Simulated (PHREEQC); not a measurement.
Arsenic or selenium liquor: speciation

Solution (25 °C): 0.0032 mol NaAsO2 and 0.0064 mol ZnSO4 per kg of water. Closed to the air; pH follows from the charge balance.

Equilibrium calculation in PHREEQC: ion-association model, wateq4f.dat.

This is a speciation only: nothing precipitates in the calculation.

Problem. Predict the pH, ionic strength.

Solution. pH 8.32; ionic strength 0.0187 mol/kgw.

Problem. In which forms is As present?

Solution. H3AsO3 85 %, H2AsO3- 15 % of the As.

Examples of supersaturated solids here: Zn(OH)2-e, Zn4(OH)6SO4. Others may be too.
